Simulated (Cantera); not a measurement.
Input (Python, Cantera) and output of one run.

```python
import numpy as np
import cantera as ct

gas_names = """
    O2 F2
""".split()
cond_names = """
    Sr(L) SrF2(L) SrO(s)
""".split()


def load(file, names, dense=False):
    # The tables refer to 1 bar. Condensed volumes are neglected.
    table = {s.name: s for s in ct.Species.list_from_file(file)}
    out = []
    for n in names:
        d = dict(table[n].input_data)
        d["thermo"] = dict(d["thermo"], **{"reference-pressure": 1e5})
        if dense:
            d["equation-of-state"] = {"model": "constant-volume", "density": "1e6 g/cm^3"}
        out.append(ct.Species.from_dict(d))
    return out


species = {s.name: s for s in load("nasa_gas.yaml", gas_names) + load("nasa_condensed.yaml", cond_names)}
T = 1825
g = {n: (s.thermo.h(T) - T * s.thermo.s(T)) / (ct.gas_constant * T * np.log(10)) for n, s in species.items()}
valid = cond_names  # the entries whose range holds T


def stable(la, lb):
    # potentials (over RT ln 10) of the two non-metals from log10 p(O2) and log10 p(F2) in bar
    mu = {}
    mu["O"] = (g["O2"] + la) / 2
    mu["F"] = (g["F2"] + lb) / 2
    cost = {}
    for n in valid:
        c = species[n].composition
        cost[n] = (g[n] - sum(c.get(e, 0) * m for e, m in mu.items())) / c["Sr"]
    return min(cost, key=cost.get)


results = []
for lb in [0, -1.8, -3.5, -5.2, -7, -8.8, -10.5, -12.2, -14, -15.8, -17.5, -19.2, -21]:
    row = [stable(la, lb) for la in [-21, -19.3, -17.6, -15.9, -14.2, -12.5, -10.8, -9.2, -7.5, -5.8, -4.1, -2.4, -0.7, 1]]
    results.append(row)
    print(f"{lb:6.1f}  " + " ".join(f"{valid.index(n):x}" for n in row))
print("key: " + ", ".join(f"{i:x} {n}" for i, n in enumerate(valid)))
```

Output:

```
   0.0  1 1 1 1 1 1 1 1 1 1 1 1 1 1
  -1.8  1 1 1 1 1 1 1 1 1 1 1 1 1 1
  -3.5  1 1 1 1 1 1 1 1 1 1 1 1 1 1
  -5.2  1 1 1 1 1 1 1 1 1 1 1 1 1 1
  -7.0  1 1 1 1 1 1 1 1 1 1 1 1 1 1
  -8.8  1 1 1 1 1 1 1 1 1 1 1 1 1 1
 -10.5  1 1 1 1 1 1 1 1 1 1 1 1 1 1
 -12.2  1 1 1 1 1 1 1 1 1 1 1 1 1 1
 -14.0  1 1 1 1 1 1 1 1 1 1 1 1 1 1
 -15.8  1 1 1 1 1 1 1 1 1 1 1 1 2 2
 -17.5  1 1 1 1 1 1 1 1 1 1 2 2 2 2
 -19.2  1 1 1 1 1 1 1 1 2 2 2 2 2 2
 -21.0  1 1 1 1 1 2 2 2 2 2 2 2 2 2
key: 0 Sr(L), 1 SrF2(L), 2 SrO(s)
```

Cantera with NASA thermochemical tables; ideal gases at 1 bar, condensed phases pure. Not in the tables: the peroxide, oxide halides.
